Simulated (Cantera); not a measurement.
An adiabatic, constant-volume homogeneous reactor starts with 5.31 % C2H4, 19.9 % O2, 74.8 % N2, at 1125 K and 0.987 atm.

Model: GRI-Mech 3.0 (53 species, 325 reactions), integrated in Cantera. GRI-Mech 3.0 was tuned for natural gas; its chemistry of ethylene as a main component is partial and can be far from experiment.

### Question
Predict: time of steepest temperature rise; temperature at 0.100 s; equilibrium temperature; x(O2) at 0.100 s; x(NO) at 0.100 s; x(OH) at 0.100 s.

### Answer
| Quantity | Value |
|---|---|
| time of steepest temperature rise | 2.80 ms |
| temperature at 0.100 s | 2798 K |
| equilibrium temperature | 2798 K |
| x(O2) at 0.100 s | 0.0430 (gas-phase equilibrium 0.0430) |
| x(NO) at 0.100 s | 0.0159 (gas-phase equilibrium 0.0159) |
| x(OH) at 0.100 s | 0.0165 (gas-phase equilibrium 0.0165) |
